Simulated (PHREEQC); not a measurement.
# Alkaline etch or developer

A solution holds 0.33 mol TMAH and 0.068 mol NaAlO2 per kg of water, at 25 °C. Closed to the air; pH follows from the charge balance.

Computed with PHREEQC (ion-association model, phreeqc.dat).

**Question.** Give the saturation index SI = log(IAP/K) of Gibbsite (Al(OH)3), Al(OH)3(a) (Al(OH)3), before anything precipitates. Which could form?

**Answer.** Gibbsite -0.11; Al(OH)3(a) -2.80. All of them are undersaturated. (pH 13.33.)

(CH3)4N+ isn't in the database: it is added as a free cation with an ion size of 4 Å.
